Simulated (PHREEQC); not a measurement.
Predominance of Si at 10 °C: total Si 0.0004 mol/kgw, in an inert sodium salt; pH is set by adding NaOH or an inert acid, and the ionic strength runs from 0.10 to 0.44 mol/kgw over the map. No CO2 enters from the air. The second axis is log10 of total F in mol/kgw; Si is present as Si, under 0.21 atm of O2. Only these solids could form: Quartz.  Each point names the form that holds most of the Si.

Model: ion-association model, wateq4f.dat, run in PHREEQC.

Task: At log total F = -2.67, how does the predominant form change with pH (grid from 4 to 13, step 0.56)?

Result: Quartz (solid) at pH 4 to 10.19; H3SiO4- at pH 10.75 to 13.

Task: At log total F = -4.67, how does the predominant form change with pH (grid from 4 to 13, step 0.56)?

Result: Quartz (solid) at pH 4 to 10.19; H3SiO4- at pH 10.75 to 13.

Phases and species missing from the database can't appear, and slow reactions may keep a real system off this map. Constants without temperature data keep their 25 °C values here. SiF6-2 is the database's only silicon fluoride.
